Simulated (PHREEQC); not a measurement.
Predominance of Mn at 25 °C: total Mn 4e-06 mol/kgw, in an inert sodium salt; pH is set by adding NaOH or an inert acid, and the ionic strength runs from 0.10 to 0.63 mol/kgw over the map. No CO2 enters from the air. The second axis is log10 of total C(4) in mol/kgw; Mn is present as Mn(2), closed to oxygen. Only these solids could form: Rhodochrosite, Pyrochroite.  Each point names the form that holds most of the Mn.

Computed with PHREEQC (ion-association model, wateq4f.dat).

```
log total C(4) | pH from 4 to 13 in steps of 0.75
    -1 | 1114433333322
  -1.5 | 1111133333322
    -2 | 1111133333322
  -2.5 | 1111113333322
    -3 | 1111111333222
  -3.5 | 1111111333222
    -4 | 1111111133222
  -4.5 | 1111111112222
    -5 | 1111111112222
  -5.5 | 1111111112222
    -6 | 1111111112222
  -6.5 | 1111111112222
    -7 | 1111111112222
```

Key: 1 = Mn+2, 2 = Pyrochroite (solid), 3 = Rhodochrosite (solid), 4 = MnHCO3+.

Phases and species missing from the database can't appear, and slow reactions may keep a real system off this map.
